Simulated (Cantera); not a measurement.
**Reactions in the system Cr-H-N-O**

Source: NASA polynomial tables (part measured, part estimated), evaluated in Cantera. Values are per mole of reaction as written; species without (g) are pure solids or liquids, kept so even where they would boil at 1 bar.

CrN + H2O2(g) = Cr + NO2(g) + 2 H(g)

```tsv
T (K)	ΔH° (kJ)	ΔS° (J/K)	ΔG° (kJ)	log10 K
300	723.8	221.5	657.3	-114.45
1198	734.0	237.2	449.8	-19.61
1248	734.6	237.7	437.9	-18.33
1298	735.1	238.2	426.0	-17.14
1348	735.7	238.6	414.1	-16.05
1398	736.4	239.1	402.2	-15.03
1448	737.0	239.5	390.2	-14.08
1498	737.6	239.9	378.2	-13.19
1548	738.3	240.4	366.2	-12.36
```

6 OH(g) + 2 Cr2N = 2 Cr2O3 + 3 H2(g) + N2(g)

```tsv
T (K)	ΔH° (kJ)	ΔS° (J/K)	ΔG° (kJ)	log10 K
300	-2255.1	-488.7	-2108.5	367.11
1198	-2238.9	-460.1	-1687.7	73.58
1248	-2238.8	-460.1	-1664.7	69.67
1298	-2238.8	-460.1	-1641.7	66.06
1348	-2238.9	-460.1	-1618.7	62.72
1398	-2239.2	-460.3	-1595.7	59.62
1448	-2239.5	-460.5	-1572.7	56.73
1498	-2239.9	-460.8	-1549.6	54.03
1548	-2240.5	-461.2	-1526.6	51.51
```

4 Cr2N + 2 N2O(g) = O2(g) + 8 CrN

| T (K) | ΔH° (kJ) | ΔS° (J/K) | ΔG° (kJ) | log10 K |
|---|---|---|---|---|
| 300 | -599.2 | -196.2 | -540.4 | 94.08 |
| 1198 | -589.6 | -165.8 | -391.0 | 17.05 |
| 1248 | -591.1 | -167.0 | -382.7 | 16.02 |
| 1298 | -592.7 | -168.3 | -374.3 | 15.06 |
| 1348 | -594.5 | -169.6 | -365.9 | 14.18 |
| 1398 | -596.5 | -171.1 | -357.3 | 13.35 |
| 1448 | -598.6 | -172.6 | -348.8 | 12.58 |
| 1498 | -600.9 | -174.1 | -340.1 | 11.86 |
| 1548 | -603.4 | -175.7 | -331.3 | 11.18 |
